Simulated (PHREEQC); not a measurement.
PHREEQC input (ion-association model, phreeqc.dat):

```
SOLUTION_MASTER_SPECIES
  Tma  Tma+  0  Tma  74.145  # tetramethylammonium, taken as a free cation
SOLUTION_SPECIES
  Tma+ = Tma+
    -log_k 0
    -gamma 4.0 0
SOLUTION 1
  temp 25
  units mol/kgw
  pH 7 charge
  F 0.00202
  Tma 0.00012
  Cl 0.08
  C(4) 1 CO2(g) 0
END
```

Output:

```
Initial solution 1.

-----------------------------Solution composition------------------------------

	Elements           Molality       Moles

	C(4)              3.326e-02   3.326e-02  Equilibrium with CO2(g)
	Cl                8.000e-02   8.000e-02
	F                 2.020e-03   2.020e-03
	Tma               1.200e-04   1.200e-04

----------------------------Description of solution----------------------------

                                       pH  =   1.176      Charge balance
                                       pe  =   4.000
    Specific Conductance (µS/cm,  25°C)  = 28805
                        Density (g/cm³)  =   0.99884
                               Volume (L)  =   1.00560
                        Activity of water  =   0.997
                 Ionic strength (mol/kgw)  =   8.003e-02
                       Mass of water (kg)  =   1.000e+00
                 Total alkalinity (eq/kg)  =  -8.190e-02
                       Total CO2 (mol/kg)  =   3.326e-02
                       Temperature (°C)  =  25.00
                  Electrical balance (eq)  =  -8.095e-16
 Percent error, 100*(Cat-|An|)/(Cat+|An|)  =  -0.00
                               Iterations  =  12
                                  Total H  = 1.110943e+02
                                  Total O  = 5.557274e+01

----------------------------Distribution of species----------------------------

                                               Log       Log       Log    mole V
   Species          Molality    Activity  Molality  Activity     Gamma  cm³/mol

   H+              7.991e-02   6.668e-02    -1.097    -1.176    -0.079      0.00
   OH-             1.944e-13   1.513e-13   -12.711   -12.820    -0.109     -3.78
   H2O             5.551e+01   9.967e-01     1.744    -0.001     0.000     18.07
C(4)          3.326e-02
   CO2             3.322e-02   3.384e-02    -1.479    -1.471     0.008     34.43
   (CO2)2          2.064e-05   2.102e-05    -4.685    -4.677     0.008     68.87
   HCO3-           2.807e-07   2.250e-07    -6.552    -6.648    -0.096     25.10
   CO3-2           3.833e-16   1.582e-16   -15.416   -15.801    -0.384     -4.29
Cl            8.000e-02
   Cl-             8.000e-02   6.260e-02    -1.097    -1.203    -0.107     18.31
F             2.020e-03
   HF              1.994e-03   2.031e-03    -2.700    -2.692     0.008     12.50
   F-              2.609e-05   2.030e-05    -4.584    -4.692    -0.109     -1.08
   HF2-            1.993e-07   1.582e-07    -6.701    -6.801    -0.100     22.30
H(0)          6.181e-14
   H2              3.090e-14   3.148e-14   -13.510   -13.502     0.008     28.61
O(0)          0.000e+00
   O2              0.000e+00   0.000e+00   -65.387   -65.379     0.008     30.40
Tma           1.200e-04
   Tma+            1.200e-04   9.419e-05    -3.921    -4.026    -0.105     (0)

------------------------------Saturation indices-------------------------------

  Phase               SI** log IAP   log K(298 K,   1 atm)

  CO2(g)           -0.00     -1.47   -1.47  CO2	 Pressure   1.0 atm, phi 0.994
  H2(g)           -10.40    -13.50   -3.10  H2
  H2O(g)           -1.50     -0.00    1.50  H2O
  O2(g)           -62.49    -65.38   -2.89  O2

**For a gas, SI = log10(fugacity). Fugacity = pressure * phi / 1 atm.
  For ideal gases, phi = 1.
```

This is a speciation only: nothing precipitates in the calculation. (CH3)4N+ isn't in the database: it is added as a free cation with an ion size of 4 Å. Rows of some solids may be left out of the saturation table. The pe isn't typed and stays at its default of 4, so the indices of metals, sulfur and redox gases mean little.
